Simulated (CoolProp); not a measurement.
CF3OCH3 (HFE-143m) along the isobar 7.72 bar: Z from the reference equation and from simpler models built on Tc = 377.9 K, pc = 36.45 bar, ω = 0.289; each cubic takes its own stable root.

The numbers come from the reference Helmholtz-energy equation of state, Akasaka 2012 in CoolProp.

| T (K) | phase | reference |
|---|---|---|
| 311.6 | gas | 0.8193 |
| 316.1 | gas | 0.8307 |
| 320.6 | gas | 0.8409 |
| 325 | gas | 0.8499 |
| 329.5 | gas | 0.8583 |
| 334 | gas | 0.8660 |
| 338.4 | gas | 0.8730 |
| 342.9 | gas | 0.8796 |
| 347.4 | gas | 0.8857 |
| 351.8 | gas | 0.8912 |
| 356.3 | gas | 0.8965 |
| 360.8 | gas | 0.9015 |
| 365.2 | gas | 0.9060 |

Problem. How far does each simpler model (Pitzer virial, van der Waals, Peng-Robinson) lie from the reference over these 13 states: mean and median of the absolute difference, and the worst?

Solution. 
- Pitzer virial: mean 2.4 %, median 2.1 %, worst +4.4 % at 311.6 K and 7.72 bar
- van der Waals: mean 4.8 %, median 4.4 %, worst +8.6 % at 311.6 K and 7.72 bar
- Peng-Robinson: mean 0.7 %, median 0.5 %, worst +2.2 % at 311.6 K and 7.72 bar
